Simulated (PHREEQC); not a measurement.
PHREEQC input (ion-association model, wateq4f.dat):

```
SOLUTION_SPECIES
  PO4-3 + 3H+ = H3PO4  # constants of phreeqc.dat
    -log_k 21.721
    -delta_h -10.1 kJ
SOLUTION 1
  temp 20
  units mol/kgw
  pH 7 charge
  N(-3) 0.27
  P 0.00032
  K 0.00032
  Br 0.16
END
```

Output (species under 1e-08 mol/kgw left out):

```
Initial solution 1.

-----------------------------Solution composition------------------------------

	Elements           Molality       Moles

	Br                1.600e-01   1.600e-01
	K                 3.200e-04   3.200e-04
	N(-3)             2.700e-01   2.700e-01
	P                 3.200e-04   3.200e-04

----------------------------Description of solution----------------------------

                                       pH  =   9.356      Charge balance
                                       pe  =   4.000
                        Activity of water  =   0.993
                 Ionic strength (mol/kgw)  =   1.610e-01
                       Mass of water (kg)  =   1.000e+00
                 Total alkalinity (eq/kg)  =   1.100e-01
                       Temperature (°C)  =  20.00
                  Electrical balance (eq)  =   4.738e-18
 Percent error, 100*(Cat-|An|)/(Cat+|An|)  =   0.00
                               Iterations  =   9
                                  Total H  = 1.119831e+02
                                  Total O  = 5.550752e+01

----------------------------Distribution of species----------------------------

                                               Log       Log       Log    mole V
   Species          Molality    Activity  Molality  Activity     Gamma  cm³/mol

   OH-             2.105e-05   1.529e-05    -4.677    -4.816    -0.139     (0)
   H2O             5.551e+01   9.927e-01     1.744    -0.003     0.000     18.05
Br            1.600e-01
   Br-             1.600e-01   1.213e-01    -0.796    -0.916    -0.120     (0)
K             3.200e-04
   K+              3.199e-04   2.336e-04    -3.495    -3.631    -0.137     (0)
   KHPO4-          6.159e-08   4.687e-08    -7.210    -7.329    -0.119     (0)
N(-3)         2.700e-01
   NH4+            1.603e-01   1.215e-01    -0.795    -0.915    -0.120     (0)
   NH3             1.097e-01   1.097e-01    -0.960    -0.960     0.000     (0)
P             3.200e-04
   HPO4-2          3.177e-04   1.029e-04    -3.498    -3.988    -0.490     (0)
   PO4-3           1.202e-06   9.504e-08    -5.920    -7.022    -1.102     (0)
   H2PO4-          9.878e-07   7.517e-07    -6.005    -6.124    -0.119     (0)
   KHPO4-          6.159e-08   4.687e-08    -7.210    -7.329    -0.119     (0)

------------------------------Saturation indices-------------------------------

  Phase               SI** log IAP   log K(293 K,   1 atm)

  H2(g)           -26.71    -29.84   -3.13  H2
  H2O(g)           -1.64     -0.00    1.64  H2O
  NH3(g)           -2.83     -0.96    1.87  NH3
  O2(g)           -31.49    -34.35   -2.85  O2

**For a gas, SI = log10(fugacity). Fugacity = pressure * phi / 1 atm.
  For ideal gases, phi = 1.
```

Precipitation was switched off in this run. H3PO4, which wateq4f.dat lacks, is added to it with the constant of phreeqc.dat. Rows of some solids may be left out of the saturation table. The pe isn't typed and stays at its default of 4, so the indices of metals, sulfur and redox gases mean little.
